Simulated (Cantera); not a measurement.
Standard-state values (1 bar) from the NASA 1993 polynomials, evaluated with Cantera. Values are per mole of reaction as written; species without (g) are pure solids or liquids, kept so even where they would boil at 1 bar.

Problem. Between 300 and 1048 K, where is each reaction favourable under standard conditions?
- 2 CsOH + NH3(g) ⇌ 2 Cs + NO2(g) + 5 H(g)

Solution. 
- 2 CsOH + NH3(g) ⇌ 2 Cs + NO2(g) + 5 H(g): ΔG° is 1825 kJ at 300 K and 1388 kJ at 1048 K; it stays positive (K < 1). ΔH° is 1987 kJ and ΔS° 572 J/K at 1048 K.
